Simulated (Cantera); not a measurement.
## Stirred combustor or abatement burner

A perfectly stirred reactor is fed with CH₄ : C₂H₆ : C₃H₈ : O₂ : N₂ = 1 : 0.043 : 0.38 : 4.13 : 15.5 (molar parts), at 1.00 bar; it is adiabatic with a 598 K inlet, and is followed from long to short residence time, starting on the burning branch (τ in s: 0.022, 0.0086, 0.0034, 0.0013, 0.00052, 0.0002, 7.9e-05, 3.1e-05, 1.2e-05, 4.7e-06).

Computed with Cantera and GRI-Mech 3.0 (53 species, 325 reactions). GRI-Mech 3.0 was tuned for natural gas; its chemistry of propane as a main component is partial and can be far from experiment.

| τ (s) | T (K) | x CH₄ | x C₂H₆ | x C₃H₈ | x NO | x H₂O₂ | x CH₂CO | x CH₂O |
|---|---|---|---|---|---|---|---|---|
| 0.022 | 2346 | 3.62e-6 | 2.09e-8 | 2.01e-7 | 0.00159 | 9.49e-8 | 2.06e-7 | 1.13e-6 |
| 0.0086 | 2311 | 7.58e-6 | 5.22e-8 | 4.65e-7 | 0.000956 | 1.02e-7 | 4.95e-7 | 2.36e-6 |
| 0.0034 | 2258 | 1.52e-5 | 1.26e-7 | 1.02e-6 | 0.000531 | 1.18e-7 | 1.13e-6 | 4.65e-6 |
| 0.0013 | 2189 | 3.18e-5 | 3.05e-7 | 2.27e-6 | 0.000280 | 1.48e-7 | 2.50e-6 | 9.34e-6 |
| 0.00052 | 2115 | 6.81e-5 | 7.11e-7 | 4.98e-6 | 0.000157 | 1.92e-7 | 5.21e-6 | 1.89e-5 |
| 0.00020 | 2036 | 0.000166 | 1.81e-6 | 1.22e-5 | 8.89e-5 | 2.56e-7 | 1.17e-5 | 4.26e-5 |
| 7.9e-5 | 1950 | 0.000477 | 5.25e-6 | 3.45e-5 | 5.00e-5 | 3.49e-7 | 3.08e-5 | 0.000109 |
| 3.1e-5 | 598 | 0.0475 | 0.00204 | 0.0180 | <1e-12 | <1e-12 | <1e-12 | <1e-12 |
| 1.2e-5 | 598 | 0.0475 | 0.00204 | 0.0180 | <1e-12 | <1e-12 | <1e-12 | <1e-12 |
| 4.7e-6 | 598 | 0.0475 | 0.00204 | 0.0180 | <1e-12 | <1e-12 | <1e-12 | <1e-12 |
x: mole fraction; the columns are a selection and need not sum to one.
